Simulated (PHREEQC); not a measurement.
**Acid mine or pickling water (model solution)**

Synthetic water in mg/L, 25 °C, pH 2.57, pe 12.1: Na 95.3; K 2.93; Ca 125; Mg 47.9; Cl 30.5; S(6) as SO4 1140; Zn 0.113; Al 53.7; Ni 3.63; O(0) (dissolved oxygen) 0.102; Sr 0.292; Br 1.32.

Valence states are taken as typed.

Computed with PHREEQC (ion-association model, wateq4f.dat).

Each row changes one thing in this solution. Precipitation was switched off in this run.

```csv
case,ionic strength (mol/kgw),SO4-2 (mol/kgw),Ca+2 (mol/kgw),AlSO4+ (mol/kgw),Mg+2 (mol/kgw),HSO4- (mol/kgw),SI of Gypsum (CaSO4:2H2O),SI of Celestite (SrSO4)
as made,0.0285,0.00719,0.00220,0.00147,0.00132,0.00118,-0.76,-1.67
temperature from 25 to 85 °C at the same typed pH,0.0237,0.00457,0.00220,…,0.000951,0.00348,-0.79,-1.55
all concentrations times 4 at the same typed pH,0.0944,…,0.00711,0.00554,…,0.00324,+0.02,-0.89
K from 2.93 to 8.79 mg/L,0.0286,0.00719,0.00220,0.00147,0.00132,0.00118,-0.76,-1.67
```

Task: Fill in the missing entries.

Result: 
- temperature from 25 to 85 °C at the same typed pH, AlSO4+ (mol/kgw): 0.00151
- all concentrations times 4 at the same typed pH, SO4-2 (mol/kgw): 0.0255
- all concentrations times 4 at the same typed pH, Mg+2 (mol/kgw): 0.00415

Constants without temperature data keep their 25 °C values here.
